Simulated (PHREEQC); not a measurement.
**Acid mine or pickling water (model solution)**

A made-up water analysis in mg/L, 25 °C, pH 2.27, pe 11:

```csv
constituent,mg/L
Na,168
K,71.5
Ca,402
Mg,257
Cl,587
S(6) as SO4,2080
Cu(2),9.08
Ba,2.75
```

Valence states are taken as typed.

Model: ion-association model, phreeqc.dat, run in PHREEQC.

No solid was allowed to form.

Q: Predict the ionic strength.

A: ionic strength 0.0702 mol/kgw.

Q: In which forms is Cu present?

A: Cu+2 69 %, CuSO4 30 %, CuCl+ 1.4 % of the Cu.

The solution is supersaturated, for example in Barite, so a real one may precipitate; this is no full list. Species that the database lacks are ignored.
